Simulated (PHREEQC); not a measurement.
Solution (25 °C): 5.3e-05 mol NH3 and 0.00014 mol K2SiO3 per kg of water. Closed to the air; pH follows from the charge balance.

Computed with PHREEQC (ion-association model, phreeqc.dat).

Question: Give the saturation index SI = log(IAP/K) of Quartz (SiO2), SiO2(a) (SiO2), Chalcedony (SiO2), before anything precipitates. Which could form?

Answer: Quartz -0.44; SiO2(a) -1.71; Chalcedony -0.87. All of them are undersaturated. (pH 10.25.)
